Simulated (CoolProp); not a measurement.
Vapour-liquid equilibrium of R134a (1) + CF3OCH3 (HFE-143m) (2) at 50.65 °C; x and y are mole fractions of (1).

The numbers come from the multi-fluid Helmholtz-energy mixture model, Tillner-Roth 1994 and Akasaka 2012; pair parameters Bell 2016 in CoolProp.

| x | bubble pressure, mixture model (MPa) | bubble pressure, Raoult's law (MPa) | y, mixture model | y, Raoult's law |
|---|---|---|---|---|
| 0.05 | 1.155 | 1.152 | 0.058 | 0.058 |
| 0.2 | 1.193 | 1.181 | 0.223 | 0.227 |
| 0.35 | 1.226 | 1.211 | 0.379 | 0.387 |
| 0.5 | 1.257 | 1.241 | 0.528 | 0.540 |
| 0.65 | 1.284 | 1.270 | 0.672 | 0.685 |
| 0.8 | 1.309 | 1.300 | 0.814 | 0.824 |
| 0.95 | 1.332 | 1.330 | 0.954 | 0.957 |

The largest gap from Raoult's law is +1.3 % in bubble pressure, at x = 0.5. No azeotrope shows between x = 0.05 and 0.95.

Pair parameters are fitted to limited data, so mixtures are less certain than the pure fluids.
